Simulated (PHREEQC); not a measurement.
PHREEQC input (ion-association model, phreeqc.dat):

```
SOLUTION 1
  temp 25
  units mmol/kgw
  pH 7 charge
  C(4) 1.7
  Na 3.4
END
USE solution 1
INCREMENTAL_REACTIONS true
KINETICS 1
  Pyrite
    -m0 0.55
    -parms -0.3 0.67 0.5 -0.11
  -steps 6250 6250 6250 6250 6250 6250 6250 6250 6250 6250 6250 6250 6250 6250 6250 6250
  -cvode true
EQUILIBRIUM_PHASES 1
  Hematite 0 0
  O2(g) -0.68 10
SELECTED_OUTPUT 1
  -reset false
  -pH true
  -pe true
  -ionic_strength true
  -water true
  -kinetic_reactants Pyrite
  -totals C Fe Na S C(-4) C(4) Fe(2) Fe(3) S(-2) S(6)
  -molalities H+ Na+ Fe+2 CO3-2 SO4-2 OH- O2 HCO3- CO2 (CO2)2
    HSO4- S-2 HS- H2S NaOH NaCO3- NaHCO3 NaSO4- FeOH+ Fe(OH)3-
    FeCO3 FeHCO3+ FeSO4 FeHSO4+ Fe(HS)2 Fe(HS)3- Fe+3 FeOH+2 Fe(OH)2+ Fe(OH)3
    Fe(OH)4- Fe(OH)2 Fe2(OH)2+4 Fe3(OH)4+5 FeSO4+ FeHSO4+2 Fe(SO4)2-
  -equilibrium_phases Hematite
  -saturation_indices Pyrite
PRINT
  -reset false
END
```

Selected output (columns that matter, 14 of 16 rows; time (s) added in front):

```
time (s)	pH	mu	Fe	S	m_H+	m_Na+	m_CO3-2	m_SO4-2	m_OH-	m_HCO3-	Hematite	si_Pyrite	k_Pyrite	dk_Pyrite
6250	10.63	0.0045197	1.1651e-13	5.3359e-06	2.5065e-11	0.0033442	0.0011703	5.2695e-06	0.00046406	0.00047391	1.334e-06	-265.93	0.55	-2.6679e-06
12500	10.624	0.0045208	1.1501e-13	1.0664e-05	2.54e-11	0.0033443	0.0011659	1.0531e-05	0.00045795	0.00047845	2.666e-06	-265.31	0.54999	-2.664e-06
18750	10.618	0.0045218	1.1352e-13	1.5984e-05	2.574e-11	0.0033444	0.0011616	1.5785e-05	0.0004519	0.00048303	3.9961e-06	-264.93	0.54999	-2.6601e-06
25000	10.612	0.0045227	1.1206e-13	2.1297e-05	2.6086e-11	0.0033446	0.0011571	2.1032e-05	0.0004459	0.00048765	5.3242e-06	-264.66	0.54999	-2.6562e-06
37500	10.601	0.0045245	1.0916e-13	3.1898e-05	2.6797e-11	0.0033448	0.0011482	3.1501e-05	0.00043409	0.00049703	7.9745e-06	-264.26	0.54998	-2.6484e-06
43750	10.595	0.0045253	1.0773e-13	3.7187e-05	2.7161e-11	0.003345	0.0011436	3.6725e-05	0.00042827	0.00050178	9.2968e-06	-264.1	0.54998	-2.6445e-06
50000	10.589	0.0045261	1.0632e-13	4.2468e-05	2.7532e-11	0.0033451	0.001139	4.194e-05	0.00042252	0.00050657	1.0617e-05	-263.97	0.54998	-2.6405e-06
56250	10.583	0.0045268	1.0492e-13	4.7741e-05	2.7908e-11	0.0033452	0.0011344	4.7147e-05	0.00041682	0.00051141	1.1935e-05	-263.84	0.54998	-2.6366e-06
62500	10.577	0.0045275	1.0354e-13	5.3006e-05	2.8292e-11	0.0033454	0.0011297	5.2347e-05	0.00041117	0.00051629	1.3252e-05	-263.73	0.54997	-2.6326e-06
68750	10.571	0.0045281	1.0217e-13	5.8264e-05	2.8681e-11	0.0033455	0.001125	5.7539e-05	0.00040559	0.00052121	1.4566e-05	-263.62	0.54997	-2.6286e-06
81250	10.559	0.0045292	9.9475e-14	6.8754e-05	2.9481e-11	0.0033458	0.0011155	6.7899e-05	0.0003946	0.00053118	1.7189e-05	-263.43	0.54997	-2.6207e-06
87500	10.553	0.0045297	9.8149e-14	7.3988e-05	2.9891e-11	0.003346	0.0011107	7.3068e-05	0.00038919	0.00053622	1.8497e-05	-263.34	0.54996	-2.6167e-06
93750	10.547	0.0045302	9.6836e-14	7.9213e-05	3.0308e-11	0.0033461	0.0011058	7.8228e-05	0.00038383	0.00054131	1.9803e-05	-263.26	0.54996	-2.6127e-06
100000	10.541	0.0045306	9.5538e-14	8.4431e-05	3.0732e-11	0.0033463	0.0011009	8.338e-05	0.00037854	0.00054644	2.1108e-05	-263.18	0.54996	-2.6087e-06
```
